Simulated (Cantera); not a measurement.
Cantera run:

```python
import numpy as np
import cantera as ct

gas_names = [...]  # 87 gases of nasa_gas.yaml made of C, H, Si
cond_names = """
    C(gr) C6H6(L) C7H8(L) C8H18(L),n-octa Si(cr) Si(L) SiC(b)
""".split()


# ... load() reads the species with a 1 bar reference pressure and builds the phases ...
atoms = {
    'Si(CH3)4': {'Si': 1, 'C': 4, 'H': 12},
    'C3H8': {'C': 3, 'H': 8},
    'H2': {'H': 2},
}
top_T = {'C(gr)': 4500, 'SiC(b)': 3050}  # K; cautious upper limits of use, not melting points


# ... equilibrate(T, P, feed) seeds the gas with the atoms and calls Mixture.equilibrate('TP', solver="vcs", rtol=1e-11, max_steps=5000) ...
results = []
P = 62000  # Pa
for T in [950, 1100, 1250, 1400, 1550, 1700, 1850, 2000, 2150, 2300, 2450]:
    for m in [36, 100, 170, 230, 290, 360, 420, 490, 550]:
        feed = {'Si(CH3)4': 1, 'C3H8': 0.098, 'H2': m}  # mol
        mix = equilibrate(T, P, feed)
        results.append((T, P, feed, dict(zip(mix.species_names, mix.species_moles))))

for T, P, feed, n in results:
    print(f"{T:7g} {feed['H2']:10.4g}  " + (" + ".join(c for c in cond_names if n.get(c, 0) > 1e-12) or "gas only"))
```

It prints:

```
    950         36  SiC(b)
    950        100  SiC(b)
    950        170  SiC(b)
    950        230  SiC(b)
    950        290  SiC(b)
    950        360  SiC(b)
    950        420  SiC(b)
    950        490  SiC(b)
    950        550  SiC(b)
   1100         36  C(gr) + SiC(b)
   1100        100  C(gr) + SiC(b)
   1100        170  SiC(b)
   1100        230  SiC(b)
   1100        290  SiC(b)
   1100        360  SiC(b)
   1100        420  SiC(b)
   1100        490  SiC(b)
   1100        550  SiC(b)
   1250         36  C(gr) + SiC(b)
   1250        100  C(gr) + SiC(b)
   1250        170  C(gr) + SiC(b)
   1250        230  C(gr) + SiC(b)
   1250        290  C(gr) + SiC(b)
   1250        360  C(gr) + SiC(b)
   1250        420  C(gr) + SiC(b)
   1250        490  SiC(b)
   1250        550  SiC(b)
   1400         36  C(gr) + SiC(b)
   1400        100  C(gr) + SiC(b)
   1400        170  C(gr) + SiC(b)
   1400        230  C(gr) + SiC(b)
   1400        290  C(gr) + SiC(b)
   1400        360  C(gr) + SiC(b)
   1400        420  C(gr) + SiC(b)
   1400        490  C(gr) + SiC(b)
   1400        550  C(gr) + SiC(b)
   1550         36  C(gr) + SiC(b)
   1550        100  C(gr) + SiC(b)
   1550        170  C(gr) + SiC(b)
   1550        230  C(gr) + SiC(b)
   1550        290  C(gr) + SiC(b)
   1550        360  C(gr) + SiC(b)
   1550        420  C(gr) + SiC(b)
   1550        490  C(gr) + SiC(b)
   1550        550  C(gr) + SiC(b)
   1700         36  C(gr) + SiC(b)
   1700        100  C(gr) + SiC(b)
   1700        170  C(gr) + SiC(b)
   1700        230  C(gr) + SiC(b)
   1700        290  C(gr) + SiC(b)
   1700        360  C(gr) + SiC(b)
   1700        420  C(gr) + SiC(b)
   1700        490  C(gr) + SiC(b)
   1700        550  C(gr) + SiC(b)
   1850         36  C(gr) + SiC(b)
   1850        100  C(gr) + SiC(b)
   1850        170  C(gr) + SiC(b)
   1850        230  C(gr) + SiC(b)
   1850        290  C(gr) + SiC(b)
   1850        360  C(gr) + SiC(b)
   1850        420  C(gr) + SiC(b)
   1850        490  C(gr) + SiC(b)
   1850        550  C(gr) + SiC(b)
   2000         36  C(gr) + SiC(b)
   2000        100  C(gr) + SiC(b)
   2000        170  C(gr) + SiC(b)
   2000        230  C(gr) + SiC(b)
   2000        290  C(gr) + SiC(b)
   2000        360  C(gr) + SiC(b)
   2000        420  C(gr) + SiC(b)
   2000        490  C(gr) + SiC(b)
   2000        550  C(gr) + SiC(b)
   2150         36  C(gr) + SiC(b)
   2150        100  C(gr) + SiC(b)
   2150        170  C(gr) + SiC(b)
   2150        230  C(gr) + SiC(b)
   2150        290  C(gr) + SiC(b)
   2150        360  C(gr) + SiC(b)
   2150        420  C(gr) + SiC(b)
   2150        490  C(gr) + SiC(b)
   2150        550  C(gr) + SiC(b)
   2300         36  C(gr) + SiC(b)
   2300        100  C(gr) + SiC(b)
   2300        170  C(gr) + SiC(b)
   2300        230  C(gr) + SiC(b)
   2300        290  C(gr) + SiC(b)
   2300        360  C(gr) + SiC(b)
   2300        420  SiC(b)
   2300        490  SiC(b)
   2300        550  SiC(b)
   2450         36  C(gr) + SiC(b)
   2450        100  C(gr) + SiC(b)
   2450        170  C(gr) + SiC(b)
   2450        230  SiC(b)
   2450        290  SiC(b)
   2450        360  SiC(b)
   2450        420  gas only
   2450        490  gas only
   2450        550  gas only
```

Equilibrium computed with Cantera from the NASA thermochemical tables; the gas is ideal and each condensed phase is pure.
